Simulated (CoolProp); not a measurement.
A single-stage vapour-compression cycle with the fluid: evaporating at 254.15 K (dew point), condensing at 285.15 K (bubble point), superheat 10 K, subcooling 8 K, compressor efficiency 0.9, no pressure losses. The same conditions are run with several fluids, on thermodynamics alone (safety and materials aside).

The numbers come from the reference Helmholtz-energy equation of state of each fluid (R123: Younglove 1994; carbonyl sulfide: Lemmon 2006; CHF3 (R23): Penoncello 2003; R1336mzz(E): Akasaka 2023; R11: Jacobsen 1992; R236EA: Rui 2013) in CoolProp.

```csv
fluid,cooling COP,pressure ratio,discharge temperature (K),refrigerating effect (kJ/kg),volumetric capacity (kJ/m³)
R123,?,?,303.2,172,?
carbonyl sulfide,6.65,?,328.2,265,2720
CHF3 (R23),?,2.37,315.8,146,8320
R1336mzz(E),6.94,?,293.1,147,329
R11,6.99,3.96,311.5,?,190
R236EA,6.96,?,294.1,157,355
```

Some entries are withheld; supply them.


- R123, cooling COP: 7.01
- R123, pressure ratio: 4.34
- R123, volumetric capacity (kJ/m³): 153
- carbonyl sulfide, pressure ratio: 2.59
- CHF3 (R23), cooling COP: 5.73
- R1336mzz(E), pressure ratio: 4.05
- R11, refrigerating effect (kJ/kg): 182
- R236EA, pressure ratio: 3.98
